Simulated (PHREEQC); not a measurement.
Part of a PHREEQC output (ion-association model, phreeqc.dat) (species under 1e-09 mol/kgw left out):

```
Initial solution 1.

-----------------------------Solution composition------------------------------

	Elements           Molality       Moles

	Cl                6.600e-02   6.600e-02
	Cu(2)             1.900e-02   1.900e-02
	F                 4.300e-03   4.300e-03
	K                 3.300e-03   3.300e-03

----------------------------Description of solution----------------------------

                                       pH  =   1.682      Charge balance
                                       pe  =   4.000
    Specific Conductance (µS/cm,  20°C)  = 11704
                        Density (g/cm³)  =   1.00119
                               Volume (L)  =   1.00259
                        Activity of water  =   0.998
                 Ionic strength (mol/kgw)  =   8.304e-02
                       Mass of water (kg)  =   1.000e+00
                 Total alkalinity (eq/kg)  =  -2.900e-02
                       Temperature (°C)  =  20.00
                  Electrical balance (eq)  =  -6.864e-14
 Percent error, 100*(Cat-|An|)/(Cat+|An|)  =  -0.00
                               Iterations  =   9
                                  Total H  = 1.110414e+02
                                  Total O  = 5.550622e+01

----------------------------Distribution of species----------------------------

                                               Log       Log       Log    mole V
   Species          Molality    Activity  Molality  Activity     Gamma  cm³/mol

   H+              2.491e-02   2.078e-02    -1.604    -1.682    -0.079      0.00
   H2O             5.551e+01   9.980e-01     1.744    -0.001     0.000     18.05
Cl            6.600e-02
   Cl-             6.493e-02   5.073e-02    -1.188    -1.295    -0.107     18.14
   CuCl+           1.033e-03   8.099e-04    -2.986    -3.092    -0.106      2.29
   CuCl2           2.049e-05   2.088e-05    -4.688    -4.680     0.008     24.79
   CuCl3-          4.383e-09   3.436e-09    -8.358    -8.464    -0.106     (0)
Cu(2)         1.900e-02
   Cu+2            1.792e-02   7.608e-03    -1.747    -2.119    -0.372    -25.99
   CuCl+           1.033e-03   8.099e-04    -2.986    -3.092    -0.106      2.29
   CuF+            2.431e-05   1.928e-05    -4.614    -4.715    -0.101     (0)
   CuCl2           2.049e-05   2.088e-05    -4.688    -4.680     0.008     24.79
   CuOH+           4.661e-09   3.654e-09    -8.331    -8.437    -0.106     (0)
   CuCl3-          4.383e-09   3.436e-09    -8.358    -8.464    -0.106     (0)
F             4.300e-03
   HF              4.082e-03   4.161e-03    -2.389    -2.381     0.008     12.26
   F-              1.878e-04   1.459e-04    -3.726    -3.836    -0.110     -1.15
   CuF+            2.431e-05   1.928e-05    -4.614    -4.715    -0.101     (0)
   HF2-            2.817e-06   2.235e-06    -5.550    -5.651    -0.101     22.04
K             3.300e-03
   K+              3.300e-03   2.572e-03    -2.481    -2.590    -0.108      9.04

------------------------------Saturation indices-------------------------------

  Phase               SI** log IAP   log K(293 K,   1 atm)

  H2(g)           -11.40    -14.49   -3.09  H2
  H2O(g)           -1.63     -0.00    1.63  H2O
  O2(g)           -62.18    -65.04   -2.85  O2
  Sylvite          -4.76     -3.88    0.87  KCl

**For a gas, SI = log10(fugacity). Fugacity = pressure * phi / 1 atm.
  For ideal gases, phi = 1.
```

Q: What share of the Cl does its main species hold, and what mean charge does dissolved Cl carry?

A: Cl- holds 98 % of the Cl; over all its species the charge per Cl is -0.97.

Precipitation was switched off in this run. Rows of some solids may be left out of the saturation table. The pe isn't typed and stays at its default of 4, so the indices of metals, sulfur and redox gases mean little.
